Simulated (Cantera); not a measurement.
## Dilute partial oxidation

A perfectly stirred reactor is fed with CH4 : O2 : N2 = 0.01 : 0.011 : 1 (molar parts), equivalence ratio 1.8, at 2630 Torr; it is held at 1450 K, and followed from long to short residence time.

Computed with Cantera and GRI-Mech 3.0 (53 species, 325 reactions).

```json
[
 {"τ (s)": "2.5", "x CH4": "0.00176", "x O2": "0.000255", "x H2O2": "1.36e-10", "x OH": "5.47e-8", "x CH2CO": "3.88e-6"},
 {"τ (s)": "1.4", "x CH4": "0.00180", "x O2": "0.000362", "x H2O2": "2.10e-10", "x OH": "7.08e-8", "x CH2CO": "5.37e-6"},
 {"τ (s)": "0.75", "x CH4": "0.00183", "x O2": "0.000517", "x H2O2": "3.33e-10", "x OH": "9.54e-8", "x CH2CO": "7.35e-6"},
 {"τ (s)": "0.41", "x CH4": "0.00187", "x O2": "0.000720", "x H2O2": "5.17e-10", "x OH": "1.30e-7", "x CH2CO": "9.71e-6"},
 {"τ (s)": "0.22", "x CH4": "0.00194", "x O2": "0.00100", "x H2O2": "8.11e-10", "x OH": "1.80e-7", "x CH2CO": "1.27e-5"},
 {"τ (s)": "0.12", "x CH4": "0.00206", "x O2": "0.00138", "x H2O2": "1.25e-9", "x OH": "2.51e-7", "x CH2CO": "1.65e-5"},
 {"τ (s)": "0.065", "x CH4": "0.00226", "x O2": "0.00192", "x H2O2": "1.95e-9", "x OH": "3.47e-7", "x CH2CO": "2.19e-5"},
 {"τ (s)": "0.035", "x CH4": "0.00260", "x O2": "0.00271", "x H2O2": "3.08e-9", "x OH": "4.70e-7", "x CH2CO": "3.00e-5"},
 {"τ (s)": "0.019", "x CH4": "0.00322", "x O2": "0.00393", "x H2O2": "4.84e-9", "x OH": "5.88e-7", "x CH2CO": "4.25e-5"},
 {"τ (s)": "0.010", "x CH4": "0.00499", "x O2": "0.00667", "x H2O2": "7.26e-9", "x OH": "5.15e-7", "x CH2CO": "5.93e-5"},
 {"τ (s)": "0.0056", "x CH4": "0.00929", "x O2": "0.0105", "x H2O2": "2.23e-9", "x OH": "5.06e-8", "x CH2CO": "1.79e-6"}
]
```
x: mole fraction; the columns are a selection and need not sum to one.
